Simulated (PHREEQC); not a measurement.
PHREEQC input (ion-association model, wateq4f.dat):

```
SOLUTION 1
  temp 25
  units mol/kgw
  pH 7 charge
  Cl 1.35
  Sr 0.32
  S(6) 0.23
  Na 1.17
END
```

Output:

```
Initial solution 1.

-----------------------------Solution composition------------------------------

	Elements           Molality       Moles

	Cl                1.350e+00   1.350e+00
	Na                1.170e+00   1.170e+00
	S(6)              2.300e-01   2.300e-01
	Sr                3.200e-01   3.200e-01

----------------------------Description of solution----------------------------

                                       pH  =   7.061      Charge balance
                                       pe  =   4.000
                        Activity of water  =   0.950
                 Ionic strength (mol/kgw)  =   1.920e+00
                       Mass of water (kg)  =   1.000e+00
                 Total alkalinity (eq/kg)  =  -2.265e-16
                       Temperature (°C)  =  25.00
                  Electrical balance (eq)  =   9.899e-12
 Percent error, 100*(Cat-|An|)/(Cat+|An|)  =   0.00
                               Iterations  =   8
                                  Total H  = 1.110124e+02
                                  Total O  = 5.642622e+01

----------------------------Distribution of species----------------------------

                                               Log       Log       Log    mole V
   Species          Molality    Activity  Molality  Activity     Gamma  cm³/mol

   OH-             2.052e-07   1.095e-07    -6.688    -6.960    -0.273     (0)
   H+              1.195e-07   8.685e-08    -6.923    -7.061    -0.139      0.00
   H2O             5.551e+01   9.503e-01     1.744    -0.022     0.000     18.07
Cl            1.350e+00
   Cl-             1.350e+00   7.702e-01     0.130    -0.113    -0.244     (0)
H(0)          6.863e-26
   H2              3.431e-26   5.340e-26   -25.465   -25.272     0.192     (0)
Na            1.170e+00
   Na+             1.102e+00   8.621e-01     0.042    -0.064    -0.107     (0)
   NaSO4-          6.828e-02   4.265e-02    -1.166    -1.370    -0.204     (0)
O(0)          0.000e+00
   O2              0.000e+00   0.000e+00   -42.071   -41.879     0.192     (0)
S(6)          2.300e-01
   SO4-2           8.593e-02   9.871e-03    -1.066    -2.006    -0.940     (0)
   SrSO4           7.579e-02   1.179e-01    -1.120    -0.928     0.192     (0)
   NaSO4-          6.828e-02   4.265e-02    -1.166    -1.370    -0.204     (0)
   HSO4-           1.422e-07   8.335e-08    -6.847    -7.079    -0.232     (0)
Sr            3.200e-01
   Sr+2            2.442e-01   6.127e-02    -0.612    -1.213    -0.601     (0)
   SrSO4           7.579e-02   1.179e-01    -1.120    -0.928     0.192     (0)
   SrOH+           5.650e-08   3.438e-08    -7.248    -7.464    -0.216     (0)

------------------------------Saturation indices-------------------------------

  Phase               SI** log IAP   log K(298 K,   1 atm)

  Celestite         3.41     -3.22   -6.63  SrSO4
  H2(g)           -22.12    -25.27   -3.15  H2
  H2O(g)           -1.53     -0.02    1.51  H2O
  Halite           -1.76     -0.18    1.58  NaCl
  Mirabilite       -1.24     -2.36   -1.11  Na2SO4:10H2O
  O2(g)           -38.99    -41.88   -2.89  O2
  Thenardite       -1.96     -2.13   -0.18  Na2SO4

**For a gas, SI = log10(fugacity). Fugacity = pressure * phi / 1 atm.
  For ideal gases, phi = 1.
```

This is a speciation only: nothing precipitates in the calculation. Examples of supersaturated solids here: Celestite. Others may be too. Ionic strength above about 0.7 mol/kgw puts this run outside the model's range. Complexes and solids missing from the database can't appear. Rows of some solids may be left out of the saturation table. The pe isn't typed and stays at its default of 4, so the indices of metals, sulfur and redox gases mean little.
